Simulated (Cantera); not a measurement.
A perfectly stirred reactor is fed with 3.05 % C₂H₄, 20.4 % O₂, 76.6 % N₂, at 0.340 bar; it is adiabatic with a 773 K inlet, and is followed from long to short residence time, starting on the burning branch (τ in s: 0.36, 0.13, 0.046, 0.017, 0.006, 0.0021, 0.00077, 0.00028, 9.9e-05).

Computed with Cantera and GRI-Mech 3.0 (53 species, 325 reactions). GRI-Mech 3.0 was tuned for natural gas; its chemistry of ethylene as a main component is partial and can be far from experiment.

Q: Predict: blow-out, bracketed by the residence times tried; x(C₂H₄) at τ = 0.360 s; x(O₂) at τ = 0.360 s; x(CO₂) at τ = 0.360 s; x(HCO) at τ = 0.360 s; x(CO) at τ = 0.360 s; x(C₂H₄) at τ = 6.00 ms; x(O₂) at τ = 6.00 ms; x(CO₂) at τ = 6.00 ms; x(HCO) at τ = 6.00 ms; x(CO) at τ = 6.00 ms.

A: 
```json
{
 "blow_out_bracketed_by_the_residence_times_tried": "burning at 0.280 ms, out at 99.0 µs",
 "x(C₂H₄) at τ = 0.360 s": "1.79e-6",
 "x(O₂) at τ = 0.360 s": "0.111",
 "x(CO₂) at τ = 0.360 s": "0.0604",
 "x(HCO) at τ = 0.360 s": "8.38e-9",
 "x(CO) at τ = 0.360 s": "0.000605",
 "x(C₂H₄) at τ = 6.00 ms": "1.88e-5",
 "x(O₂) at τ = 6.00 ms": "0.111",
 "x(CO₂) at τ = 6.00 ms": "0.0547",
 "x(HCO) at τ = 6.00 ms": "6.44e-7",
 "x(CO) at τ = 6.00 ms": "0.00577"
}
```
